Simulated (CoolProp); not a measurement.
The fluid at 293.15 K and 3.71 MPa is throttled through a valve to 1.1 MPa with no heat exchange. The same conditions are run with several fluids, on thermodynamics alone (safety and materials aside).

The numbers come from the reference Helmholtz-energy equation of state of each fluid (CH2F2 (R32): Tillner-Roth 1997; diethyl ether: Thol 2014; hexamethyldisiloxane (MM): Thol 2016; ammonia: Gao 2020; decamethyltetrasiloxane (MD2M): Thol 2017) in CoolProp.

| fluid | temperature change (K) | final phase | final density (kg/m³) |
|---|---|---|---|
| CH2F2 (R32) | [?] | [?] | 338 |
| diethyl ether | [?] | liquid | [?] |
| hexamethyldisiloxane (MM) | +1.1 | liquid | [?] |
| ammonia | +0.3 | liquid | 610 |
| decamethyltetrasiloxane (MD2M) | [?] | liquid | [?] |

Question: Some entries are withheld; supply them.

Answer: 
- CH2F2 (R32), temperature change (K): -10.2
- CH2F2 (R32), final phase: two-phase, vapour fraction 0.061
- diethyl ether, temperature change (K): +0.9
- diethyl ether, final density (kg/m³): 714
- hexamethyldisiloxane (MM), final density (kg/m³): 765
- decamethyltetrasiloxane (MD2M), temperature change (K): +1.2
- decamethyltetrasiloxane (MD2M), final density (kg/m³): 854
